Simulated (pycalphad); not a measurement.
Computed with pycalphad from the COST 507 light-alloy database (1999), at 1 atm. These are 1990s assessments: newer ones move some temperatures and phases. Phase fractions are per mole of atoms.

Give the equilibrium state of Mg-5.684Si-2.024Cu (wt.%) at 900 K.


```
T = 900.00 K, P = 101325 Pa, N = 1 mol of atoms
G = -42406 J/mol, H = 17825 J/mol, S = 66.92 J/(mol K)  (SER reference)
chemical potentials (J/mol): Mg -39903, Si -81513, Cu -92363
phase             fraction      x(Mg)      x(Si)      x(Cu)
LIQUID              0.5044     0.9702     0.0141     0.0156
HCP_A3              0.3664     0.9999   2.32e-05   5.81e-05
MG2SI               0.1292     0.6667     0.3333       none
```

Give the equilibrium state of Mg-5.684Si-2.024Cu (wt.%) at 700 K.

HCP_A3, fraction 0.826, with <0.01 Si, 0.06 Cu wt.%; MG2SI, fraction 0.151, with 36.6 Si, no Cu wt.%; CUMG2, fraction 0.023, with no Si, 56.7 Cu wt.%.

Database names, with the compositions (at.%) that they take in these runs: MG2SI: Mg 67 Si 33; CUMG2: Mg 67 Cu 33. HCP_A3 is hcp. An entry "none" or "no" means that the model of the phase leaves that element out.
